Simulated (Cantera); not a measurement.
A freely propagating, adiabatic, planar premixed flame of 7.84 % C₂H₆, 19.6 % O₂, 72.5 % N₂, unburnt at 325 K and 233 Torr; mixture-averaged transport, grid criteria slope 0.08 and curve 0.16, no radiation.

Cantera simulation using GRI-Mech 3.0 (53 species, 325 reactions); the numbers are that mechanism's predictions, not measurements. Burning velocities carry a grid error of a few per cent, more on coarse grids.

**Question.** Predict: laminar burning velocity; thermal thickness; peak x(H₂); peak x(C₂H); peak x(CH₄); peak x(H₂O₂).

**Answer.** 
```
Quantity                      Value
------------------------  ---------
laminar burning velocity  41.7 cm/s
thermal thickness           1.27 mm
peak x(H₂)                   0.0563
peak x(C₂H)                 4.03e-6
peak x(CH₄)                 0.00546
peak x(H₂O₂)                7.18e-5
```
